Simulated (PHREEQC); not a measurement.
**Spent oxide etchant: an equilibrium model**

A solution holds 0.0012 mol/kgw NH4HF2, 0.00175 mol/kgw H2SiF6 and 0.00012 mol/kgw HBF4, at 26 °C. Closed to the air; pH follows from the charge balance.

All values are PHREEQC results (ion-association model, phreeqc.dat), not measurements.

Question: Give the saturation index SI = log(IAP/K) of SiO2(a) (SiO2), Quartz (SiO2), Chalcedony (SiO2), before anything precipitates. Which could form?

Answer: SiO2(a) -1.11; Quartz +0.15; Chalcedony -0.27. Supersaturated: Quartz. (pH 2.58.)

SiF6-2 is the database's only silicon fluoride. Real BF4- forms and hydrolyses slowly; the run takes it at equilibrium.
